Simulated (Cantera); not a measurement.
Feed: 1 mol SiC, 0.014 mol O2, a varied amount of N2, at 1.00 Torr.

These are equilibrium values from Cantera (NASA tables, ideal gas, pure condensed phases), not measurements of a reactor. Candidate condensed phases: C, Si, SiC, SiO2, Si2N2O, Si3N4; 34 gas species. Equilibrium is a limit: real reactors are often held back by kinetics, nucleation or transport.

Stable condensed phases, one row left out:

```
T in K \ n(N2) in mol
          17  30  53  94 170 290 520
   2123    A   A   A   B   B   B   B
   2098    A   A   A   A   B   B   B
   2048    A   A   A   A   A   B   B
   2023    A   A   A   A   A   A   B
   1998    A   A   A   A   A   A   B
   1973    C   A   A   A   A   A   A
   1948    C   C   A   A   A   A   A
   1923    C   C   C   A   A   A   A
   1898    C   C   C   A   A   A   A
   1873    C   C   C   C   A   A   A
   1848    C   C   C   C   C   A   A
   1823    C   C   C   C   C   C   A
   1798    C   C   C   C   C   C   A
```

A: C + SiC; B: C; C: SiC.

Give the row for 2073 K.

17: C + SiC; 30: C + SiC; 53: C + SiC; 94: C + SiC; 170: C; 290: C; 520: C.
